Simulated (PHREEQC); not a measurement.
PHREEQC input (ion-association model, wateq4f.dat):

```
SOLUTION 1
  temp 25
  units mmol/kgw
  pH 7 charge
  K 44
  Cl 0.23
  Li 0.23
END
```

Output (species under 1e-08 mol/kgw left out):

```
Initial solution 1.

-----------------------------Solution composition------------------------------

	Elements           Molality       Moles

	Cl                2.300e-04   2.300e-04
	K                 4.400e-02   4.400e-02
	Li                2.300e-04   2.300e-04

----------------------------Description of solution----------------------------

                                       pH  =  12.557      Charge balance
                                       pe  =   4.000
                        Activity of water  =   0.998
                 Ionic strength (mol/kgw)  =   4.423e-02
                       Mass of water (kg)  =   1.000e+00
                 Total alkalinity (eq/kg)  =   4.400e-02
                       Temperature (°C)  =  25.00
                  Electrical balance (eq)  =  -1.565e-11
 Percent error, 100*(Cat-|An|)/(Cat+|An|)  =  -0.00
                               Iterations  =   7
                                  Total H  = 1.110564e+02
                                  Total O  = 5.555022e+01

----------------------------Distribution of species----------------------------

                                               Log       Log       Log    mole V
   Species          Molality    Activity  Molality  Activity     Gamma  cm³/mol

   OH-             4.400e-02   3.606e-02    -1.357    -1.443    -0.086     (0)
   H2O             5.551e+01   9.985e-01     1.744    -0.001     0.000     18.07
Cl            2.300e-04
   Cl-             2.300e-04   1.888e-04    -3.638    -3.724    -0.086     (0)
K             4.400e-02
   K+              4.400e-02   3.612e-02    -1.357    -1.442    -0.086     (0)
Li            2.300e-04
   Li+             2.300e-04   1.932e-04    -3.638    -3.714    -0.076     (0)

------------------------------Saturation indices-------------------------------

  Phase               SI** log IAP   log K(298 K,   1 atm)

  H2(g)           -33.11    -36.26   -3.15  H2
  H2O(g)           -1.51     -0.00    1.51  H2O
  O2(g)           -16.96    -19.85   -2.89  O2

**For a gas, SI = log10(fugacity). Fugacity = pressure * phi / 1 atm.
  For ideal gases, phi = 1.
```

Precipitation was switched off in this run. Rows of some solids may be left out of the saturation table. The pe isn't typed and stays at its default of 4, so the indices of metals, sulfur and redox gases mean little.
